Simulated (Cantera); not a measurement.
Standard-state values (1 bar) from the NASA 1993 polynomials, evaluated with Cantera. Values are per mole of reaction as written; species without (g) are pure solids or liquids, kept so even where they would boil at 1 bar.

Question: Between 675 and 1075 K, where is each reaction favourable under standard conditions?
- K₂CO₃ = 2 K(g) + C + O₃(g)

Answer: 
- K₂CO₃ = 2 K(g) + C + O₃(g): ΔG° is 1199 kJ at 675 K and 1051 kJ at 1075 K; it stays positive (K < 1). ΔH° is 1432 kJ and ΔS° 354 J/K at 1075 K.
